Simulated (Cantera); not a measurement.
A perfectly stirred reactor is fed with C₂H₄ : O₂ : N₂ = 1 : 6.67 : 25.1 (molar parts), equivalence ratio 0.45, at 0.690 bar; it is adiabatic with a 500 K inlet, and is followed from long to short residence time, starting on the burning branch (τ in s: 0.042, 0.018, 0.008, 0.0035, 0.0015, 0.00068, 0.0003, 0.00013, 5.7e-05, 2.5e-05, 1.1e-05).

Computed with Cantera and GRI-Mech 3.0 (53 species, 325 reactions). GRI-Mech 3.0 was tuned for natural gas; its chemistry of ethylene as a main component is partial and can be far from experiment.

Task: What does this change do: 0.92 parts H2 added?

Result: 
| quantity | before | after |
|---|---|---|
| blow-out, bracketed by the residence times tried | burning at 0.300 ms, out at 0.130 ms | burning at 0.130 ms, out at 57.0 µs |
| x(C₂H₄) at τ = 42.0 ms | 1.11e-5 | 6.59e-6 |
| x(O₂) at τ = 42.0 ms | 0.112 | 0.0963 |
| x(HCO) at τ = 42.0 ms | 4.72e-8 | 3.77e-8 |
| x(H₂O₂) at τ = 42.0 ms | 1.17e-7 | 9.24e-8 |
| x(HO₂) at τ = 42.0 ms | 3.95e-6 | 2.64e-6 |
| x(C₂H₄) at τ = 0.680 ms | 0.000153 | 8.14e-5 |
| x(O₂) at τ = 0.680 ms | 0.116 | 0.0990 |
| x(HCO) at τ = 0.680 ms | 3.49e-6 | 2.98e-6 |
| x(H₂O₂) at τ = 0.680 ms | 7.60e-7 | 5.49e-7 |
| x(HO₂) at τ = 0.680 ms | 3.42e-5 | 2.15e-5 |

Task: What does this change do: C2H4 1 to 1.3 parts?

Result: 
```tsv
quantity	before	after
blow-out, bracketed by the residence times tried	burning at 0.300 ms, out at 0.130 ms	burning at 0.130 ms, out at 57.0 µs
x(C₂H₄) at τ = 42.0 ms	1.11e-5	5.90e-6
x(O₂) at τ = 42.0 ms	0.112	0.0836
x(HCO) at τ = 42.0 ms	4.72e-8	4.76e-8
x(H₂O₂) at τ = 42.0 ms	1.17e-7	6.56e-8
x(HO₂) at τ = 42.0 ms	3.95e-6	2.05e-6
x(C₂H₄) at τ = 0.680 ms	0.000153	8.38e-5
x(O₂) at τ = 0.680 ms	0.116	0.0877
x(HCO) at τ = 0.680 ms	3.49e-6	3.75e-6
x(H₂O₂) at τ = 0.680 ms	7.60e-7	3.55e-7
x(HO₂) at τ = 0.680 ms	3.42e-5	1.67e-5
```
